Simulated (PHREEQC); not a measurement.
H3BO3 is added in steps, without added water, to 1 kg of water holding 0.044 mol NH4HF2, 0.013 mol H2SiF6 and 0.0023 mol H3AsO4, at 20 °C. Oxygen alone is held at its pressure in air (log pO2 = -0.68). CO2 from the air is kept out. Solids allowed: SiO2(a). Others were left out.

Base run: PHREEQC, ion-association model, wateq4f.dat. Each further column changes one thing. The table gives pH.

| H3BO3 added (mol) | base | diluted 10-fold with water | temperature from 20 to 90 °C | H2SiF6 from 0.013 to 0.0195 mol/kgw | no solid may form |
|---|---|---|---|---|---|
| 0 | 2.56 | (withheld) | 2.95 | (withheld) | 2.56 |
| 0.08333 | 2.36 | 2.98 | 2.71 | 1.92 | 2.33 |
| 0.1667 | 2.47 | 2.93 | 2.56 | 1.99 | 2.36 |
| 0.25 | 2.48 | 2.90 | 2.48 | 2.00 | 2.37 |
| 0.3333 | 2.47 | (withheld) | 2.43 | 2.00 | 2.38 |
| 0.4167 | 2.45 | 2.86 | 2.38 | 1.99 | 2.38 |
| 0.5 | 2.43 | 2.84 | 2.35 | 1.99 | 2.38 |

Question: Some entries are withheld; supply them.

Answer: 
- 0, diluted 10-fold with water: 2.85
- 0, H2SiF6 from 0.013 to 0.0195 mol/kgw: 2.23
- 0.3333, diluted 10-fold with water: 2.88

wateq4f.dat counts part of the HF as a dimer, H2F2, which phreeqc.dat doesn't know; its constant is uncertain. SiF6-2 is the database's only silicon fluoride. Real BF4- forms and hydrolyses slowly; the run takes it at equilibrium. At this temperature some constants are extrapolated from 25 °C, and those without enthalpy data are left unchanged. In at least one series the solution becomes supersaturated in solids that the run did not let form, among them SiO2(a).
